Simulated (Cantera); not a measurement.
**Reactions in the system C-Cl-H-Ti**

Cantera with NASA thermochemical tables; ideal gases at 1 bar, condensed phases pure. Values are per mole of reaction as written; species without (g) are pure solids or liquids, kept so even where they would boil at 1 bar. TiC: taken at fixed stoichiometry.

2 Cl₂(g) + CH₂Cl₂(g) + TiC → 2 CHCl₃(g) + Ti

| T (K) | ΔH° (kJ) | ΔS° (J/K) | ΔG° (kJ) | log10 K |
|---|---|---|---|---|
| 300 | 73.7 | -118.7 | 109.3 | -19.03 |
| 350 | 73.9 | -118.2 | 115.2 | -17.20 |
| 375 | 73.9 | -118.0 | 118.2 | -16.46 |
| 400 | 74.0 | -117.7 | 121.1 | -15.82 |
| 425 | 74.1 | -117.5 | 124.1 | -15.25 |
| 450 | 74.2 | -117.3 | 127.0 | -14.74 |
| 475 | 74.3 | -117.0 | 129.9 | -14.29 |
| 500 | 74.4 | -116.8 | 132.9 | -13.88 |
| 525 | 74.6 | -116.6 | 135.8 | -13.51 |
| 550 | 74.7 | -116.3 | 138.7 | -13.17 |

5 TiCl₄ + C₂H₆(g) → 5 TiCl₂ + 4 HCl(g) + 2 CHCl₃(g)

```json
[
 {"T (K)": "300", "ΔH° (kJ)": "951.9", "ΔS° (J/K)": "283.2", "ΔG° (kJ)": "867.0", "log10 K": "-150.95"},
 {"T (K)": "350", "ΔH° (kJ)": "943.1", "ΔS° (J/K)": "256.0", "ΔG° (kJ)": "853.5", "log10 K": "-127.38"},
 {"T (K)": "375", "ΔH° (kJ)": "938.9", "ΔS° (J/K)": "244.3", "ΔG° (kJ)": "847.3", "log10 K": "-118.02"},
 {"T (K)": "400", "ΔH° (kJ)": "934.7", "ΔS° (J/K)": "233.6", "ΔG° (kJ)": "841.3", "log10 K": "-109.86"},
 {"T (K)": "425", "ΔH° (kJ)": "930.7", "ΔS° (J/K)": "223.8", "ΔG° (kJ)": "835.6", "log10 K": "-102.70"},
 {"T (K)": "450", "ΔH° (kJ)": "926.7", "ΔS° (J/K)": "214.7", "ΔG° (kJ)": "830.1", "log10 K": "-96.35"},
 {"T (K)": "475", "ΔH° (kJ)": "922.8", "ΔS° (J/K)": "206.2", "ΔG° (kJ)": "824.8", "log10 K": "-90.70"},
 {"T (K)": "500", "ΔH° (kJ)": "918.9", "ΔS° (J/K)": "198.3", "ΔG° (kJ)": "819.8", "log10 K": "-85.64"},
 {"T (K)": "525", "ΔH° (kJ)": "915.1", "ΔS° (J/K)": "190.8", "ΔG° (kJ)": "814.9", "log10 K": "-81.08"},
 {"T (K)": "550", "ΔH° (kJ)": "911.3", "ΔS° (J/K)": "183.8", "ΔG° (kJ)": "810.2", "log10 K": "-76.95"}
]
```
